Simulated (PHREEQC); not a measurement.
PHREEQC input (ion-association model, phreeqc.dat):

```
SOLUTION 1
  temp 25
  units mmol/kgw
  pH 7 charge
  S(6) 21
  Fe(2) 21
  C(4) 1 CO2(g) -3.4
END
```

Output (species under 1e-08 mol/kgw left out):

```
Initial solution 1.

-----------------------------Solution composition------------------------------

	Elements           Molality       Moles

	C(4)              1.783e-05   1.783e-05  Equilibrium with CO2(g)
	Fe(2)             2.100e-02   2.100e-02
	S(6)              2.100e-02   2.100e-02

----------------------------Description of solution----------------------------

                                       pH  =   5.564      Charge balance
                                       pe  =   4.000
    Specific Conductance (µS/cm,  25°C)  = 2794
                        Density (g/cm³)  =   1.00018
                               Volume (L)  =   1.00301
                        Activity of water  =   0.999
                 Ionic strength (mol/kgw)  =   5.553e-02
                       Mass of water (kg)  =   1.000e+00
                 Total alkalinity (eq/kg)  =  -6.781e-16
                       Total CO2 (mol/kg)  =   1.783e-05
                       Temperature (°C)  =  25.00
                  Electrical balance (eq)  =   4.882e-15
 Percent error, 100*(Cat-|An|)/(Cat+|An|)  =   0.00
                               Iterations  =   7
                                  Total H  = 1.110124e+02
                                  Total O  = 5.559026e+01

----------------------------Distribution of species----------------------------

                                               Log       Log       Log    mole V
   Species          Molality    Activity  Molality  Activity     Gamma  cm³/mol

   H+              3.209e-06   2.726e-06    -5.494    -5.564    -0.071      0.00
   H2O             5.551e+01   9.994e-01     1.744    -0.000     0.000     18.07
C(4)          1.783e-05
   CO2             1.337e-05   1.355e-05    -4.874    -4.868     0.006     34.43
   HCO3-           2.685e-06   2.209e-06    -5.571    -5.656    -0.085     25.00
   FeHCO3+         1.766e-06   1.440e-06    -5.753    -5.842    -0.089     (0)
Fe(2)         2.100e-02
   Fe+2            1.388e-02   6.519e-03    -1.858    -2.186    -0.328    -21.61
   FeSO4           7.116e-03   7.207e-03    -2.148    -2.142     0.006     18.97
   FeHCO3+         1.766e-06   1.440e-06    -5.753    -5.842    -0.089     (0)
   FeOH+           9.225e-07   7.556e-07    -6.035    -6.122    -0.087     (0)
   FeHSO4+         1.585e-07   1.292e-07    -6.800    -6.889    -0.089     (0)
S(6)          2.100e-02
   SO4-2           1.388e-02   6.218e-03    -1.858    -2.206    -0.349     15.28
   FeSO4           7.116e-03   7.207e-03    -2.148    -2.142     0.006     18.97
   HSO4-           2.022e-06   1.648e-06    -5.694    -5.783    -0.089     40.46
   FeHSO4+         1.585e-07   1.292e-07    -6.800    -6.889    -0.089     (0)

------------------------------Saturation indices-------------------------------

  Phase               SI** log IAP   log K(298 K,   1 atm)

  CO2(g)           -3.40     -4.87   -1.47  CO2	 Pressure   0.0 atm, phi 1.000
  H2(g)           -19.18    -22.28   -3.10  H2
  H2O(g)           -1.50     -0.00    1.50  H2O
  Melanterite      -2.18     -4.39   -2.21  FeSO4:7H2O
  O2(g)           -44.93    -47.82   -2.89  O2
  Siderite         -1.72    -12.61  -10.89  FeCO3

**For a gas, SI = log10(fugacity). Fugacity = pressure * phi / 1 atm.
  For ideal gases, phi = 1.
```

No solid was allowed to form. Rows of some solids may be left out of the saturation table. The pe isn't typed and stays at its default of 4, so the indices of metals, sulfur and redox gases mean little.
